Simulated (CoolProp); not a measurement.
A single-stage vapour-compression cycle with the fluid: evaporating at 263.15 K (dew point), condensing at 285.15 K (bubble point), superheat 8 K, subcooling 5 K, compressor efficiency 0.85, no pressure losses. The same conditions are run with several fluids, on thermodynamics alone (safety and materials aside).

The numbers come from the reference Helmholtz-energy equation of state of each fluid (CHF3 (R23): Penoncello 2003; R142b: Lemmon 2006; R410A: Lemmon 2003; R245fa: Akasaka 2015; isobutane: Bücker 2006; R21: Platzer 1990) in CoolProp. The equations of Platzer and Polt are older, rougher fits. Blends and air are pseudo-pure fits.

```
fluid       cooling COP  pressure ratio  discharge temperature (K)  refrigerating effect (kJ/kg)  volumetric capacity (kJ/m³)
----------  -----------  --------------  -------------------------  ----------------------------  ---------------------------
CHF3 (R23)          ___            1.81                      307.9                           138                          ___
R142b              9.68            2.27                        ___                           209                          945
R410A               ___            2.02                      307.5                           215                         4500
R245fa             9.75             ___                      296.6                           195                          390
isobutane          9.69            2.17                      295.6                           337                          982
R21                9.64            2.49                      314.6                           237                          505
```

Question: Some entries are withheld; supply them.

Answer: 
- CHF3 (R23), cooling COP: 7.89
- CHF3 (R23), volumetric capacity (kJ/m³): 10700
- R142b, discharge temperature (K): 300.4
- R410A, cooling COP: 9.18
- R245fa, pressure ratio: 2.71
